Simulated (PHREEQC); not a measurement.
Part of a PHREEQC output (ion-association model, phreeqc.dat) (species under 1e-09 mol/kgw left out):

```
Initial solution 1.

-----------------------------Solution composition------------------------------

	Elements           Molality       Moles

	C(4)              6.600e-05   6.600e-05
	K                 1.320e-04   1.320e-04
	Na                2.600e-02   2.600e-02

----------------------------Description of solution----------------------------

                                       pH  =  12.341      Charge balance
                                       pe  =   4.000
    Specific Conductance (µS/cm,  25°C)  = 5806
                        Density (g/cm³)  =   0.99822
                               Volume (L)  =   1.00283
                        Activity of water  =   0.999
                 Ionic strength (mol/kgw)  =   2.617e-02
                       Mass of water (kg)  =   1.000e+00
                 Total alkalinity (eq/kg)  =   2.613e-02
                       Total CO2 (mol/kg)  =   6.600e-05
                       Temperature (°C)  =  25.00
                  Electrical balance (eq)  =  -3.296e-16
 Percent error, 100*(Cat-|An|)/(Cat+|An|)  =  -0.00
                               Iterations  =  10
                                  Total H  = 1.110384e+02
                                  Total O  = 5.553242e+01

----------------------------Distribution of species----------------------------

                                               Log       Log       Log    mole V
   Species          Molality    Activity  Molality  Activity     Gamma  cm³/mol

   OH-             2.600e-02   2.215e-02    -1.585    -1.655    -0.070     -3.96
   H2O             5.551e+01   9.991e-01     1.744    -0.000     0.000     18.07
C(4)          6.600e-05
   CO3-2           5.175e-05   2.868e-05    -4.286    -4.542    -0.256     -4.77
   NaCO3-          1.392e-05   1.193e-05    -4.856    -4.923    -0.067     -0.79
   HCO3-           3.235e-07   2.791e-07    -6.490    -6.554    -0.064     24.86
   NaHCO3          3.486e-09   3.507e-09    -8.458    -8.455     0.003      1.80
K             1.320e-04
   K+              1.320e-04   1.126e-04    -3.879    -3.949    -0.069      9.12
Na            2.600e-02
   Na+             2.599e-02   2.234e-02    -1.585    -1.651    -0.066     -1.29
   NaCO3-          1.392e-05   1.193e-05    -4.856    -4.923    -0.067     -0.79
   NaHCO3          3.486e-09   3.507e-09    -8.458    -8.455     0.003      1.80

------------------------------Saturation indices-------------------------------

  Phase               SI** log IAP   log K(298 K,   1 atm)

  CO2(g)          -11.07    -12.54   -1.47  CO2
  H2(g)           -32.73    -35.83   -3.10  H2
  H2O(g)           -1.50     -0.00    1.50  H2O
  O2(g)           -17.83    -20.72   -2.89  O2

**For a gas, SI = log10(fugacity). Fugacity = pressure * phi / 1 atm.
  For ideal gases, phi = 1.
```

Problem. What share of the C does its main species hold, and what mean charge does dissolved C carry?

Solution. CO3-2 holds 78 % of the C; over all its species the charge per C is -1.78.

No solid was allowed to form. Species that the database lacks are ignored. Rows of some solids may be left out of the saturation table. The pe isn't typed and stays at its default of 4, so the indices of metals, sulfur and redox gases mean little.
